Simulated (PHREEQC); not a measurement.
MgCl2 is added in steps, without added water, to 1 kg of water holding 0.058 mol CuCl2, 0.00013 mol H2SO4 and 0.019 mol FeCl3, at 20 °C. Oxygen is held at 0.21 atm. CO2 from the air is kept out. Only these solids could form: Brucite, Goethite, Cu(OH)2, Brochantite, Antlerite, Atacamite, Epsomite, Chalcanthite.

Base run: PHREEQC, ion-association model, wateq4f.dat. Each further column changes one thing. The table gives pH.

```json
[
 {"MgCl2 added (mol)": "0", "base": "1.35", "all activity coefficients set to 1": "1.25", "database phreeqc.dat": "1.35", "Debye-Hückel limiting law": "(withheld)", "metal-ligand complexes left out": "1.35"},
 {"MgCl2 added (mol)": "0.017", "base": "1.35", "all activity coefficients set to 1": "1.25", "database phreeqc.dat": "1.35", "Debye-Hückel limiting law": "1.54", "metal-ligand complexes left out": "1.35"},
 {"MgCl2 added (mol)": "0.034", "base": "1.36", "all activity coefficients set to 1": "1.25", "database phreeqc.dat": "1.36", "Debye-Hückel limiting law": "1.57", "metal-ligand complexes left out": "1.35"},
 {"MgCl2 added (mol)": "0.051", "base": "1.36", "all activity coefficients set to 1": "1.25", "database phreeqc.dat": "1.36", "Debye-Hückel limiting law": "1.60", "metal-ligand complexes left out": "1.36"},
 {"MgCl2 added (mol)": "0.068", "base": "1.37", "all activity coefficients set to 1": "1.25", "database phreeqc.dat": "1.37", "Debye-Hückel limiting law": "(withheld)", "metal-ligand complexes left out": "1.36"},
 {"MgCl2 added (mol)": "0.085", "base": "1.37", "all activity coefficients set to 1": "1.26", "database phreeqc.dat": "1.37", "Debye-Hückel limiting law": "1.66", "metal-ligand complexes left out": "1.36"},
 {"MgCl2 added (mol)": "0.102", "base": "1.37", "all activity coefficients set to 1": "1.26", "database phreeqc.dat": "1.37", "Debye-Hückel limiting law": "(withheld)", "metal-ligand complexes left out": "1.36"},
 {"MgCl2 added (mol)": "0.119", "base": "1.38", "all activity coefficients set to 1": "1.26", "database phreeqc.dat": "1.38", "Debye-Hückel limiting law": "(withheld)", "metal-ligand complexes left out": "1.36"},
 {"MgCl2 added (mol)": "0.136", "base": "1.38", "all activity coefficients set to 1": "1.26", "database phreeqc.dat": "1.38", "Debye-Hückel limiting law": "(withheld)", "metal-ligand complexes left out": "1.37"},
 {"MgCl2 added (mol)": "0.153", "base": "1.38", "all activity coefficients set to 1": "1.27", "database phreeqc.dat": "1.38", "Debye-Hückel limiting law": "1.79", "metal-ligand complexes left out": "1.37"},
 {"MgCl2 added (mol)": "0.17", "base": "1.38", "all activity coefficients set to 1": "1.27", "database phreeqc.dat": "1.38", "Debye-Hückel limiting law": "(withheld)", "metal-ligand complexes left out": "1.37"}
]
```

Task: Complete the blanks.

Result: 
- 0, Debye-Hückel limiting law: 1.50
- 0.068, Debye-Hückel limiting law: 1.63
- 0.102, Debye-Hückel limiting law: 1.69
- 0.119, Debye-Hückel limiting law: 1.72
- 0.136, Debye-Hückel limiting law: 1.75
- 0.17, Debye-Hückel limiting law: 1.82

The ionic strength passes 0.7 mol/kgw, the rough limit of the ion-association models, in part of: base; database phreeqc.dat; Debye-Hückel limiting law; metal-ligand complexes left out.  phreeqc.dat and wateq4f.dat share most of their constants, so their agreement is no independent check. Solids allowed in the column 'database phreeqc.dat': Goethite.
